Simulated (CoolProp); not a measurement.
A simple Rankine cycle with diethyl ether: condensing at 294.15 K, boiler at 0.273 MPa, turbine inlet 340.9 K, turbine efficiency 0.9, pump efficiency 0.7, no recuperator. Each further row changes one setting.

Computed with CoolProp (reference Helmholtz-energy equation of state, Thol 2014).

```tsv
case	thermal efficiency (%)	net work (kJ/kg)	heat in (kJ/kg)	turbine exit temperature (K)	volume ratio over the turbine
as stated	10.4	45.8	440	308.6	4.30
turbine inlet 360.9 K	10.3	49.3	479	328.9	4.27
condensing temperature 286.15 K	12.1	55.5	458	302.2	5.88
boiler pressure 0.191 MPa	8.1	35.9	445	317.0	3.01
turbine efficiency 0.8	9.2	40.6	440	311.6	4.35
```
